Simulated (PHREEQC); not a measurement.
PHREEQC input (ion-association model, phreeqc.dat):

```
SOLUTION 1
  temp 25
  units mol/kgw
  pH 7 charge
  Cl 0.00352
  Mg 0.00021
END
```

Output (species under 1e-12 mol/kgw left out):

```
Initial solution 1.

-----------------------------Solution composition------------------------------

	Elements           Molality       Moles

	Cl                3.520e-03   3.520e-03
	Mg                2.100e-04   2.100e-04

----------------------------Description of solution----------------------------

                                       pH  =   2.535      Charge balance
                                       pe  =   4.000
    Specific Conductance (µS/cm,  25°C)  = 1312
                        Density (g/cm³)  =   0.99712
                               Volume (L)  =   1.00302
                        Activity of water  =   1.000
                 Ionic strength (mol/kgw)  =   3.730e-03
                       Mass of water (kg)  =   1.000e+00
                 Total alkalinity (eq/kg)  =  -3.100e-03
                       Temperature (°C)  =  25.00
                  Electrical balance (eq)  =   1.248e-16
 Percent error, 100*(Cat-|An|)/(Cat+|An|)  =   0.00
                               Iterations  =   8
                                  Total H  = 1.110155e+02
                                  Total O  = 5.550622e+01

----------------------------Distribution of species----------------------------

                                               Log       Log       Log    mole V
   Species          Molality    Activity  Molality  Activity     Gamma  cm³/mol

   H+              3.100e-03   2.917e-03    -2.509    -2.535    -0.026      0.00
   OH-             3.710e-12   3.469e-12   -11.431   -11.460    -0.029     -4.08
   H2O             5.551e+01   9.999e-01     1.744    -0.000     0.000     18.07
Cl            3.520e-03
   Cl-             3.520e-03   3.293e-03    -2.453    -2.482    -0.029     18.10
Mg            2.100e-04
   Mg+2            2.100e-04   1.625e-04    -3.678    -3.789    -0.111    -21.73

------------------------------Saturation indices-------------------------------

  Phase               SI** log IAP   log K(298 K,   1 atm)

  H2(g)           -13.12    -16.22   -3.10  H2
  H2O(g)           -1.50     -0.00    1.50  H2O
  O2(g)           -57.05    -59.94   -2.89  O2

**For a gas, SI = log10(fugacity). Fugacity = pressure * phi / 1 atm.
  For ideal gases, phi = 1.
```

This is a speciation only: nothing precipitates in the calculation. Rows of some solids may be left out of the saturation table. The pe isn't typed and stays at its default of 4, so the indices of metals, sulfur and redox gases mean little.
